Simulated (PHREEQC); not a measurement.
Part of a PHREEQC output (ion-association model, phreeqc.dat) (species under 1e-09 mol/kgw left out):

```
Initial solution 1.

-----------------------------Solution composition------------------------------

	Elements           Molality       Moles

	C(4)              4.000e-03   4.000e-03
	K                 8.600e-05   8.600e-05
	N(5)              9.900e-04   9.900e-04
	S(6)              4.300e-05   4.300e-05

----------------------------Description of solution----------------------------

                                       pH  =   3.020      Charge balance
                                       pe  =   4.000
    Specific Conductance (µS/cm,  25°C)  = 418
                        Density (g/cm³)  =   0.99932
                               Volume (L)  =   1.00092
                        Activity of water  =   1.000
                 Ionic strength (mol/kgw)  =   1.115e-03
                       Mass of water (kg)  =   1.000e+00
                 Total alkalinity (eq/kg)  =  -9.900e-04
                       Total CO2 (mol/kg)  =   4.000e-03
                       Temperature (°C)  =  25.00
                           Pressure (atm)  = 50.00
                  Electrical balance (eq)  =   5.841e-18
 Percent error, 100*(Cat-|An|)/(Cat+|An|)  =   0.00
                               Iterations  =   9
                                  Total H  = 1.110134e+02
                                  Total O  = 5.551736e+01

----------------------------Distribution of species----------------------------

                                               Log       Log       Log    mole V
   Species          Molality    Activity  Molality  Activity     Gamma  cm³/mol

   H+              9.889e-04   9.543e-04    -3.005    -3.020    -0.015      0.00
   H2O             5.551e+01   9.999e-01     1.744    -0.000     0.000     18.03
C(4)          4.000e-03
   CO2             3.997e-03   3.998e-03    -2.398    -2.398     0.000     34.41
   HCO3-           2.044e-06   1.970e-06    -5.690    -5.706    -0.016     24.73
   (CO2)2          2.934e-07   2.934e-07    -6.533    -6.532     0.000     68.82
K             8.600e-05
   K+              8.598e-05   8.280e-05    -4.066    -4.082    -0.016      9.17
   KSO4-           2.030e-08   1.956e-08    -7.693    -7.709    -0.016     34.02
N(5)          9.900e-04
   NO3-            9.900e-04   9.532e-04    -3.004    -3.021    -0.016     29.43
S(6)          4.300e-05
   SO4-2           3.984e-05   3.434e-05    -4.400    -4.464    -0.064     14.29
   HSO4-           3.141e-06   3.026e-06    -5.503    -5.519    -0.016     40.17
   KSO4-           2.030e-08   1.956e-08    -7.693    -7.709    -0.016     34.02

------------------------------Saturation indices-------------------------------

  Phase               SI** log IAP   log K(298 K,  50 atm)

  CO2(g)           -0.90     -2.40   -1.50  CO2
  H2(g)           -14.09    -17.22   -3.13  H2
  H2O(g)           -1.49     -0.00    1.49  H2O
  O2(g)           -55.08    -57.99   -2.92  O2

**For a gas, SI = log10(fugacity). Fugacity = pressure * phi / 1 atm.
  For ideal gases, phi = 1.
```

What share of the S does its main species hold, and what mean charge does dissolved S carry?

SO4-2 holds 93 % of the S; over all its species the charge per S is -1.93.

No solid was allowed to form. Complexes and solids missing from the database can't appear. Under pressure, the constants of complexes without a molar volume in the database are unreliable. Rows of some solids may be left out of the saturation table. The pe isn't typed and stays at its default of 4, so the indices of metals, sulfur and redox gases mean little. Solids without a molar volume get a wrong pressure term in the table.
